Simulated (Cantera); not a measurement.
Mixture: 10.8 % CH3OH, 18.7 % O2, 70.5 % N2, equivalence ratio 0.86, at 18800 Torr, adiabatic and at constant pressure. Ignition delay is the time to a rise of 400 K.

Cantera simulation using GRI-Mech 3.0 (53 species, 325 reactions); the numbers are that mechanism's predictions, not measurements. GRI-Mech 3.0 was tuned for natural gas; its chemistry of methanol as a main component is partial and can be far from experiment. The pressure lies above the range GRI-Mech 3.0 was tuned for (to about 10 atm).

Q: At T0 = 1250 K, what is the delay, and which 7 reactions control it most (d ln τ / d ln k, from doubling and halving each rate constant)?

A: The delay is 0.366 ms.
```
reaction                          d ln τ / d ln k  faster rate
--------------------------------  ---------------  -----------
2 OH (+M) <=> H2O2 (+M)                     -0.31  shortens it
CH2O + HO2 <=> H2O2 + HCO                   -0.22  shortens it
CH3 + OH (+M) <=> CH3OH (+M)                -0.17  shortens it
CH2(S) + H2O (+M) <=> CH3OH (+M)            -0.14  shortens it
CH2O + O2 <=> HCO + HO2                     -0.09  shortens it
H + O2 <=> O + OH                           -0.08  shortens it
CH3OH + OH <=> CH3O + H2O                   -0.06  shortens it
```
